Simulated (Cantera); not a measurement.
Cantera with NASA thermochemical tables; ideal gases at 1 bar, condensed phases pure. Values are per mole of reaction as written; species without (g) are pure solids or liquids, kept so even where they would boil at 1 bar. TiN: taken at fixed stoichiometry.

2 H₂(g) + TiN + 5 Cl(g) → TiCl₄ + NH₄Cl, with ΔH° = -1387.5 kJ and ΔS° = -770.0 J/K at 300 K.

Problem. How far is the shortcut ΔG° ≈ ΔH°(300 K) − T·ΔS°(300 K) from the full temperature-dependent value at 448, 458, 468, 478, 488, 498, 508, 518, 528, 538 K?

Solution. 
```tsv
T (K)	shortcut (kJ)	full (kJ)	difference (kJ)	difference in log10 K
448	-1042.6	-1043.5	1.0	-0.11
458	-1034.9	-1036.0	1.1	-0.13
468	-1027.2	-1028.5	1.3	-0.15
478	-1019.5	-1021.0	1.6	-0.17
488	-1011.8	-1013.6	1.8	-0.19
498	-1004.1	-1006.1	2.0	-0.21
508	-996.4	-998.7	2.3	-0.23
518	-988.7	-991.2	2.5	-0.25
528	-981.0	-983.7	2.8	-0.27
538	-973.3	-976.3	3.0	-0.29
```
The shortcut ignores the heat-capacity change of the reaction.
